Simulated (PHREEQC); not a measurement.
PHREEQC input (ion-association model, phreeqc.dat):

```
SOLUTION 1
  temp 25
  units mmol/kgw
  pH 7 charge
  N(5) 11.8
  Mn(2) 5.9
END
```

Output:

```
Initial solution 1.

-----------------------------Solution composition------------------------------

	Elements           Molality       Moles

	Mn(2)             5.900e-03   5.900e-03
	N(5)              1.180e-02   1.180e-02

----------------------------Description of solution----------------------------

                                       pH  =   6.491      Charge balance
                                       pe  =   4.000
    Specific Conductance (µS/cm,  25°C)  = 1277
                        Density (g/cm³)  =   0.99786
                               Volume (L)  =   1.00320
                        Activity of water  =   1.000
                 Ionic strength (mol/kgw)  =   1.770e-02
                       Mass of water (kg)  =   1.000e+00
                 Total alkalinity (eq/kg)  =   9.687e-13
                       Temperature (°C)  =  25.00
                  Electrical balance (eq)  =   6.366e-11
 Percent error, 100*(Cat-|An|)/(Cat+|An|)  =   0.00
                               Iterations  =   3
                                  Total H  = 1.110124e+02
                                  Total O  = 5.554162e+01

----------------------------Distribution of species----------------------------

                                               Log       Log       Log    mole V
   Species          Molality    Activity  Molality  Activity     Gamma  cm³/mol

   H+              3.612e-07   3.229e-07    -6.442    -6.491    -0.049      0.00
   OH-             3.589e-08   3.134e-08    -7.445    -7.504    -0.059     -3.99
   H2O             5.551e+01   9.997e-01     1.744    -0.000     0.000     18.07
H(0)          1.470e-24
   H2              7.349e-25   7.379e-25   -24.134   -24.132     0.002     28.61
Mn(2)         5.900e-03
   Mn+2            5.898e-03   3.595e-03    -2.229    -2.444    -0.215    -19.48
   Mn(NO3)2        1.505e-06   1.511e-06    -5.822    -5.821     0.002     41.04
   MnOH+           3.253e-07   2.861e-07    -6.488    -6.543    -0.056     (0)
   Mn(OH)3-        1.923e-18   1.692e-18   -17.716   -17.772    -0.056     (0)
N(5)          1.180e-02
   NO3-            1.180e-02   1.028e-02    -1.928    -1.988    -0.060     29.59
   Mn(NO3)2        1.505e-06   1.511e-06    -5.822    -5.821     0.002     41.04
O(0)          0.000e+00
   O2              0.000e+00   0.000e+00   -44.118   -44.116     0.002     30.40

------------------------------Saturation indices-------------------------------

  Phase               SI** log IAP   log K(298 K,   1 atm)

  H2(g)           -21.03    -24.13   -3.10  H2
  H2O(g)           -1.50     -0.00    1.50  H2O
  Hausmannite      -8.44     52.59   61.03  Mn3O4
  Manganite        -4.31     21.03   25.34  MnOOH
  O2(g)           -41.22    -44.12   -2.89  O2
  Pyrochroite      -4.66     10.54   15.20  Mn(OH)2
  Pyrolusite       -9.86     31.52   41.38  MnO2:H2O

**For a gas, SI = log10(fugacity). Fugacity = pressure * phi / 1 atm.
  For ideal gases, phi = 1.
```

This is a speciation only: nothing precipitates in the calculation. Species that the database lacks are ignored. Rows of some solids may be left out of the saturation table. The pe isn't typed and stays at its default of 4, so the indices of metals, sulfur and redox gases mean little.
